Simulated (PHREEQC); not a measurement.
A solution holds 0.021 mol/kgw Cu(BF4)2 and 0.00024 mol/kgw H3BO3, at 25 °C. Closed to the air; pH follows from the charge balance.

All values are PHREEQC results (ion-association model, wateq4f.dat), not measurements.

### Question
Give the saturation index SI = log(IAP/K) of Cu(OH)2 (Cu(OH)2), CuF2:2H2O (CuF2:2H2O), Tenorite (CuO), before anything precipitates. Which could form?

### Answer
Cu(OH)2 -5.12; CuF2:2H2O -2.81; Tenorite -4.10. All of them are undersaturated. (pH 2.77.)

Real BF4- forms and hydrolyses slowly; the run takes it at equilibrium.

A positive SI says that a solid can form, not how fast.
